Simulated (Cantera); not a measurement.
A freely propagating, adiabatic, planar premixed flame of C2H4 : O2 : N2 = 1 : 3.16 : 11.9 (molar parts), unburnt at 550 K and 100000 Pa; mixture-averaged transport, grid criteria slope 0.08 and curve 0.16, no radiation.

Model: GRI-Mech 3.0 (53 species, 325 reactions), integrated in Cantera. GRI-Mech 3.0 was tuned for natural gas; its chemistry of ethylene as a main component is partial and can be far from experiment. Burning velocities carry a grid error of a few per cent, more on coarse grids.

### Question
How do the results move with these cheaper or finer settings: unity-Lewis-number transport; multicomponent transport; multicomponent+Soret transport; grid criteria slope 0.5, curve 1; grid criteria slope 0.25, curve 0.5; grid criteria slope 0.03, curve 0.06?

### Answer
```csv
setting,laminar burning velocity,thermal thickness,peak x(HCO),peak x(CH2O),grid points
as above,218 cm/s,0.242 mm,0.000151,0.00179,159
unity-Lewis-number transport,156 cm/s,0.261 mm,0.000120,0.00135,149
multicomponent transport,218 cm/s,0.245 mm,0.000151,0.00180,159
multicomponent+Soret transport,215 cm/s,0.243 mm,0.000151,0.00180,159
"grid criteria slope 0.5, curve 1",226 cm/s,0.280 mm,0.000143,0.00168,48
"grid criteria slope 0.25, curve 0.5",224 cm/s,0.256 mm,0.000150,0.00179,64
"grid criteria slope 0.03, curve 0.06",216 cm/s,0.237 mm,0.000152,0.00179,386
```
The base run took very roughly 15 core-seconds.
Unity Lewis numbers drop preferential diffusion, which matters most where H2 and H carry the flame; Soret adds thermal diffusion.
